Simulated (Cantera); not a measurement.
Cantera run:

```python
import numpy as np
import cantera as ct

gas_names = """
    C CCL CCL2 CCL3 CCL4 CH CHCL CHCL3 CH2 CH2CL2 CH3 CH3CL CH4 C2 C2CL2 C2CL4 C2CL6 C2H C2HCL
    C2H2,acetylene C2H2,vinylidene C2H3,vinyl C2H4 C2H5 C2H6 C3 C3H3,propargyl C3H4,allene C3H4,propyne
    C3H4,cyclo- C3H5,allyl C3H6,propylene C3H6,cyclo- C3H7,n-propyl C3H7,i-propyl C3H8 C4 C4H2
    C4H4,1,3-cyclo- C4H6,butadiene C4H6,2-butyne C4H6,cyclo- C4H8,1-butene C4H8,cis2-buten
    C4H8,tr2-butene C4H8,isobutene C4H8,cyclo- C4H9,n-butyl C4H9,i-butyl C4H9,s-butyl C4H9,t-butyl
    C4H10,isobutane C4H10,n-butane C5 C5H6,1,3cyclo- C5H8,cyclo- C5H10,1-pentene C5H10,cyclo-
    C5H11,pentyl C5H11,t-pentyl C5H12,n-pentane C5H12,i-pentane CH3C(CH3)2CH3 C6H2 C6H5,phenyl C6H6
    C6H10,cyclo- C6H12,1-hexene C6H12,cyclo- C6H13,n-hexyl C7H7,benzyl C7H8 C7H14,1-heptene
    C7H15,n-heptyl C7H16,n-heptane C8H8,styrene C8H10,ethylbenz C8H16,1-octene C8H17,n-octyl
    C8H18,isooctane C8H18,n-octane C9H19,n-nonyl C10H8,naphthale C10H21,n-decyl C12H9,o-bipheny
    C12H10,bipheny CL CL2 H HCL H2 Si SiC SiC2 SiC4H12 SiCL SiCL2 SiCL3 SiCL4 SiH SiHCL3 SiH2 SiH2CL2
    SiH3 SiH3CL SiH4 Si2 Si2C Si3
""".split()
cond_names = """
    C(gr) C6H6(L) C7H8(L) C8H18(L),n-octa Si(cr) Si(L) SiC(b)
""".split()


def load(file, names, dense=False):
    # The tables refer to 1 bar. Condensed volumes are neglected.
    table = {s.name: s for s in ct.Species.list_from_file(file)}
    out = []
    for n in names:
        d = dict(table[n].input_data)
        d["thermo"] = dict(d["thermo"], **{"reference-pressure": 1e5})
        if dense:
            d["equation-of-state"] = {"model": "constant-volume", "density": "1e6 g/cm^3"}
        out.append(ct.Species.from_dict(d))
    return out


gas = ct.Solution(thermo="ideal-gas", species=load("nasa_gas.yaml", gas_names))
cond = {s.name: ct.Solution(thermo="fixed-stoichiometry", species=[s], name=s.name)
        for s in load("nasa_condensed.yaml", cond_names, dense=True)}
atoms = {
    'CH3SiCl3': {'C': 1, 'H': 3, 'Si': 1, 'CL': 3},
    'H2': {'H': 2},
}
top_T = {'C(gr)': 4500, 'SiC(b)': 3050}  # K; cautious upper limits of use, not melting points


def equilibrate(T, P, feed):
    n = {}
    for name, mol in feed.items():
        for a, k in atoms[name].items():
            n[a] = n.get(a, 0.0) + k * mol
    gas.TPX = T, P, n
    mass = sum(n.values()) * gas.mean_molecular_weight
    gas.equilibrate("TP")
    valid = [c for c in cond.values() if c.min_temp <= T <= top_T.get(c.name, c.max_temp)]
    mix = ct.Mixture([(gas, mass / gas.mean_molecular_weight)] + [(c, 0.0) for c in valid])
    mix.T, mix.P = T, P
    mix.equilibrate("TP", solver="vcs", rtol=1e-11, max_steps=5000)
    return mix


results = []
feed = {'CH3SiCl3': 1, 'H2': 960}  # mol
P = 1333.22  # Pa
for T in [923, 1073, 1223, 1373, 1523, 1673, 1823, 1973, 2123, 2273, 2423]:
    mix = equilibrate(T, P, feed)
    results.append((T, P, feed, dict(zip(mix.species_names, mix.species_moles))))

top = {s: max(r[3][s] / sum(r[3][g] for g in gas_names) for r in results) for s in gas_names}
cols = sorted((s for s in top if top[s] > 1e-05), key=lambda s: -top[s])[:8]
seen = [c for c in cond_names if any(r[3].get(c, 0) > 1e-12 for r in results)]
print("log10 of partial pressures in bar; condensed amounts in mol")
print(f"{'T/K':>10s}" + "".join(f"{s[:9]:>10s}" for s in cols + seen))
for T, P, feed, n in results:
    ng = sum(n[g] for g in gas_names)
    print(f"{T:10.4g}" + "".join(f"{np.log10(max(n[s] / ng * P / 1e5, 1e-99)):10.3f}" for s in cols)
          + "".join(f"{n.get(c, 0):10.4g}" for c in seen))
```

Result:

```
log10 of partial pressures in bar; condensed amounts in mol
       T/K        H2         H       HCL        Si C2H2,acet        CL       SiH      SiC2    SiC(b)
       923    -1.876   -10.550    -4.387   -19.011   -16.640   -13.076   -17.775   -30.152    0.9887
      1073    -1.876    -8.792    -4.383   -15.031   -14.579   -11.342   -14.399   -24.593    0.9969
      1223    -1.876    -7.460    -4.382   -12.417   -12.259   -10.031   -12.242   -20.025    0.9972
      1373    -1.876    -6.416    -4.382   -10.411   -10.384    -9.003   -10.595   -16.432    0.9973
      1523    -1.877    -5.574    -4.382    -8.813    -8.865    -8.176    -9.285   -13.547    0.9971
      1673    -1.877    -4.882    -4.383    -7.502    -7.624    -7.495    -8.212   -11.189    0.9938
      1823    -1.878    -4.302    -4.385    -6.402    -6.605    -6.926    -7.312    -9.232    0.9607
      1973    -1.882    -3.811    -4.389    -5.482    -5.723    -6.445    -6.563    -7.569    0.7119
      2123    -1.891    -3.390    -4.400    -4.925    -5.194    -6.034    -6.157    -6.596         0
      2273    -1.909    -3.030    -4.421    -4.907    -5.194    -5.684    -6.276    -6.670         0
      2423    -1.944    -2.723    -4.463    -4.914    -5.211    -5.390    -6.411    -6.756         0
```

Equilibrium computed with Cantera from the NASA thermochemical tables; the gas is ideal and each condensed phase is pure. The feed counts by its element totals alone. Gases not in the tables: Si2H6 and higher silanes.
